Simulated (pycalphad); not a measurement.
## Effect of Si content in Mn-Si

Computed with pycalphad from the COST 507 light-alloy database (1999), at 1 atm. The database dates from 1999; later assessments differ in places, in temperatures and in the compounds included. Phase fractions are per mole of atoms. Kinetics are ignored, which matters at the lower temperatures.

```csv
alloy,liquidus (°C),first solid,solidus (°C),phases at 357 °C
Mn-2.027Si (wt.%),1220,BCC_A2,1172,CBCC_A12 1.00
Mn-6.332Si (wt.%),1138,CUB_A13,1073,"MN6SI 0.64, CBCC_A12 0.36"
Mn-8.615Si (wt.%),1090,CUB_A13,1040,"MN6SI 0.77, MN9SI2 0.23"
Mn-13.48Si (wt.%),1073,MN3SI,1036,"MN3SI 0.78, MN9SI2 0.22"
Mn-18.78Si (wt.%),1238,MN5SI3,1075,"MN3SI 0.51, MN5SI3 0.49"
Mn-45.77Si (wt.%),1174,MNSI,1150,"MN11SI19 0.92, MNSI 0.08"
```

Database names, with the compositions (at.%) that they take in these runs: MN9SI2: Mn 82 Si 18; MN6SI: Mn 85 Si 15; MN3SI: Mn 75 Si 25; MN5SI3: Mn 62 Si 38; MNSI: Mn 50 Si 50; MN11SI19: Si 63 Mn 37. BCC_A2 is bcc; CBCC_A12 is α-Mn; CUB_A13 is β-Mn.
